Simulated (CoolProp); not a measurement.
The fluid at 298.15 K and 0.0184 MPa is compressed adiabatically to 0.105 MPa with isentropic efficiency 0.8. The same conditions are run with several fluids, on thermodynamics alone (safety and materials aside).

Model: reference Helmholtz-energy equation of state of each fluid (tetrahydrofuran: Fiedler 2023; R13: Platzer 1990; isopentane: Lemmon 2006; R1234ze(E): Thol 2016; diethyl ether: Thol 2014), in CoolProp. The equations of Platzer and Polt are older, rougher fits.

```csv
fluid,work (kJ/kg),final temperature (K),final density (kg/m³)
tetrahydrofuran,80.8,367.1,2.54
R13,57.3,382.1,3.47
isopentane,78.1,344.2,2.72
R1234ze(E),50.4,354.1,4.12
diethyl ether,76.0,344.6,2.80
```
